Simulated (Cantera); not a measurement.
Cantera run:

```python
import numpy as np
import cantera as ct

gas_names = """
    C CCL CCLF3 CCL2 CCL2F2 CCL3 CCL3F CCL4 CF CF2 CF3 CF4 CH CHCL CHCLF2 CHCL2F CHCL3 CHF3 CH2 CH2CLF
    CH2CL2 CH2F2 CH3 CH3CL CH3F CH4 C2 C2CL2 C2CL4 C2CL6 C2F2 C2F4 C2H C2HCL C2HF C2H2,acetylene
    C2H2,vinylidene C2H3,vinyl C2H4 C2H5 C2H6 C3 C3H3,propargyl C3H4,allene C3H4,propyne C3H4,cyclo-
    C3H5,allyl C3H6,propylene C3H6,cyclo- C3H7,n-propyl C3H7,i-propyl C3H8 C4 C4H2 C4H4,1,3-cyclo-
    C4H6,butadiene C4H6,2-butyne C4H6,cyclo- C4H8,1-butene C4H8,cis2-buten C4H8,tr2-butene
    C4H8,isobutene C4H8,cyclo- C4H9,n-butyl C4H9,i-butyl C4H9,s-butyl C4H9,t-butyl C4H10,isobutane
    C4H10,n-butane C5 C5H6,1,3cyclo- C5H8,cyclo- C5H10,1-pentene C5H10,cyclo- C5H11,pentyl
    C5H11,t-pentyl C5H12,n-pentane C5H12,i-pentane CH3C(CH3)2CH3 C6H2 C6H5,phenyl C6H6 C6H10,cyclo-
    C6H12,1-hexene C6H12,cyclo- C6H13,n-hexyl C7H7,benzyl C7H8 C7H14,1-heptene C7H15,n-heptyl
    C7H16,n-heptane C8H8,styrene C8H10,ethylbenz C8H16,1-octene C8H17,n-octyl C8H18,isooctane
    C8H18,n-octane C9H19,n-nonyl C10H8,naphthale C10H21,n-decyl C12H9,o-bipheny C12H10,bipheny CL CLF
    CLF3 CL2 F F2 H HCL HF H2 H2F2 H3F3 H4F4 H5F5 H6F6 H7F7
""".split()
cond_names = """
    C(gr) C6H6(L) C7H8(L) C8H18(L),n-octa
""".split()


def load(file, names, dense=False):
    # The tables refer to 1 bar. Condensed volumes are neglected.
    table = {s.name: s for s in ct.Species.list_from_file(file)}
    out = []
    for n in names:
        d = dict(table[n].input_data)
        d["thermo"] = dict(d["thermo"], **{"reference-pressure": 1e5})
        if dense:
            d["equation-of-state"] = {"model": "constant-volume", "density": "1e6 g/cm^3"}
        out.append(ct.Species.from_dict(d))
    return out


gas = ct.Solution(thermo="ideal-gas", species=load("nasa_gas.yaml", gas_names))
cond = {s.name: ct.Solution(thermo="fixed-stoichiometry", species=[s], name=s.name)
        for s in load("nasa_condensed.yaml", cond_names, dense=True)}
atoms = {
    'CH3Cl': {'C': 1, 'H': 3, 'CL': 1},
    'F2': {'F': 2},
    'H2': {'H': 2},
}
top_T = {'C(gr)': 4500}  # K; cautious upper limits of use, not melting points


def equilibrate(T, P, feed):
    n = {}
    for name, mol in feed.items():
        for a, k in atoms[name].items():
            n[a] = n.get(a, 0.0) + k * mol
    gas.TPX = T, P, n
    mass = sum(n.values()) * gas.mean_molecular_weight
    gas.equilibrate("TP")
    valid = [c for c in cond.values() if c.min_temp <= T <= top_T.get(c.name, c.max_temp)]
    mix = ct.Mixture([(gas, mass / gas.mean_molecular_weight)] + [(c, 0.0) for c in valid])
    mix.T, mix.P = T, P
    mix.equilibrate("TP", solver="vcs", rtol=1e-11, max_steps=5000)
    return mix


results = []
feed = {'CH3Cl': 1, 'F2': 0.44, 'H2': 3.3}  # mol
P = 1333.22  # Pa
for T in [1348, 1548, 1748, 1948, 2148, 2348, 2548, 2748, 2948, 3148, 3348]:
    mix = equilibrate(T, P, feed)
    results.append((T, P, feed, dict(zip(mix.species_names, mix.species_moles))))

top = {s: max(r[3][s] / sum(r[3][g] for g in gas_names) for r in results) for s in gas_names}
cols = sorted((s for s in top if top[s] > 1e-06), key=lambda s: -top[s])[:8]
seen = [c for c in cond_names if any(r[3].get(c, 0) > 1e-12 for r in results)]
print("log10 of partial pressures in bar; condensed amounts in mol")
print(f"{'T/K':>10s}" + "".join(f"{s[:9]:>10s}" for s in cols + seen))
for T, P, feed, n in results:
    ng = sum(n[g] for g in gas_names)
    print(f"{T:10.4g}" + "".join(f"{np.log10(max(n[s] / ng * P / 1e5, 1e-99)):10.3f}" for s in cols)
          + "".join(f"{n.get(c, 0):10.4g}" for c in seen))
```

It prints:

```
log10 of partial pressures in bar; condensed amounts in mol
       T/K         H        H2       HCL        HF        CL        C3         C         F     C(gr)
      1348    -6.659    -2.047    -2.634    -2.690    -7.325   -21.000   -19.586   -12.392    0.9998
      1548    -5.535    -2.048    -2.634    -2.690    -6.220   -16.843   -15.988   -10.593    0.9998
      1748    -4.665    -2.048    -2.635    -2.690    -5.365   -13.652   -13.217    -9.201    0.9991
      1948    -3.973    -2.052    -2.640    -2.692    -4.686   -11.129   -11.016    -8.093    0.9958
      2148    -3.412    -2.064    -2.656    -2.697    -4.139    -9.086    -9.228    -7.188    0.9854
      2348    -2.956    -2.095    -2.697    -2.711    -3.702    -7.399    -7.745    -6.435    0.9596
      2548    -2.593    -2.167    -2.787    -2.742    -3.366    -5.986    -6.498    -5.794    0.9072
      2748    -2.322    -2.307    -2.959    -2.793    -3.133    -4.784    -5.433    -5.232    0.7975
      2948    -2.147    -2.550    -3.241    -2.867    -3.003    -3.751    -4.514    -4.714    0.3274
      3148    -2.052    -2.877    -3.608    -2.947    -2.954    -3.525    -3.936    -4.219         0
      3348    -2.010    -3.250    -4.005    -3.040    -2.940    -3.644    -3.533    -3.762         0
```

Method: chemical equilibrium by Gibbs-energy minimisation in Cantera with the NASA 1993 tables (ideal gas, pure condensed phases).
